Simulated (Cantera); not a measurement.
**Dilute partial oxidation**

A perfectly stirred reactor is fed with 0.436 % C2H6, 0.377 % O2, 99.2 % N2, equivalence ratio 4.1, at 1.01 bar; it is held at 1300 K, and followed from long to short residence time.

Computed with Cantera and GRI-Mech 3.0 (53 species, 325 reactions).

| τ (s) | x C2H6 | x O2 | x H2 | x H2O | x C2H | x NO2 |
|---|---|---|---|---|---|---|
| 1.5 | 2.74e-5 | 0.000204 | 0.00636 | 0.00296 | 3.62e-10 | 1.61e-12 |
| 0.45 | 5.20e-5 | 0.000344 | 0.00633 | 0.00282 | 6.38e-10 | 3.67e-12 |
| 0.13 | 0.000108 | 0.000602 | 0.00613 | 0.00256 | 1.06e-9 | 8.08e-12 |
| 0.040 | 0.000232 | 0.00104 | 0.00566 | 0.00216 | 1.54e-9 | 1.57e-11 |
| 0.012 | 0.000554 | 0.00180 | 0.00469 | 0.00156 | 1.79e-9 | 2.46e-11 |
| 0.0035 | 0.00145 | 0.00290 | 0.00298 | 0.000775 | 1.01e-9 | 1.73e-11 |
| 0.0010 | 0.00315 | 0.00361 | 0.00104 | 0.000187 | 1.01e-10 | 2.51e-12 |
| 0.00030 | 0.00409 | 0.00375 | 0.000220 | 3.11e-5 | 2.61e-12 | <1e-12 |
x: mole fraction; the columns are a selection and need not sum to one.
